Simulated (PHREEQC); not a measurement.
Make-up at 65 °C: 0.00025 mol/kgw AlCl3. Closed to the air; pH follows from the charge balance.

Computed with PHREEQC (ion-association model, phreeqc.dat).

Give the saturation index SI = log(IAP/K) of Al(OH)3(a) (Al(OH)3), Gibbsite (Al(OH)3), before anything precipitates. Which could form?

Al(OH)3(a) -1.18; Gibbsite +1.19. Supersaturated: Gibbsite. (pH 3.79.)

At this temperature some constants are extrapolated from 25 °C, and those without enthalpy data are left unchanged.
